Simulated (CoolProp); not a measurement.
A single-stage vapour-compression cycle with the fluid: evaporating at 307.15 K (dew point), condensing at 351.15 K (bubble point), superheat 2 K, subcooling 2 K, compressor efficiency 0.9, no pressure losses. The same conditions are run with several fluids, on thermodynamics alone (safety and materials aside).

The numbers come from the reference Helmholtz-energy equation of state of each fluid (R22: Kamei 1995; acetone: Lemmon 2006; n-perfluorohexane: Gao 2022; R123: Younglove 1994; methanol: de Reuck 1993; 1,2-dichloroethane: Thol 2015) in CoolProp.

| fluid | cooling COP | pressure ratio | discharge temperature (K) | refrigerating effect (kJ/kg) | volumetric capacity (kJ/m³) |
|---|---|---|---|---|---|
| R22 | 4.32 | 2.67 | 372.1 | 114 | 6360 |
| acetone | 5.61 | ___ | ___ | 434 | 452 |
| n-perfluorohexane | ___ | 4.54 | 351.1 | ___ | 271 |
| R123 | 5.26 | 3.69 | 351.2 | ___ | 981 |
| methanol | 5.61 | ___ | 424.1 | 1050 | 357 |
| 1,2-dichloroethane | ___ | 5.34 | ___ | 296 | 183 |

Task: Complete the blanks.

Result: 
- acetone, pressure ratio: 4.55
- acetone, discharge temperature (K): 369.3
- n-perfluorohexane, cooling COP: 4.15
- n-perfluorohexane, refrigerating effect (kJ/kg): 46.4
- R123, refrigerating effect (kJ/kg): 124
- methanol, pressure ratio: 6.32
- 1,2-dichloroethane, cooling COP: 5.70
- 1,2-dichloroethane, discharge temperature (K): 370.9

The compression ends wet for: n-perfluorohexane; R123.
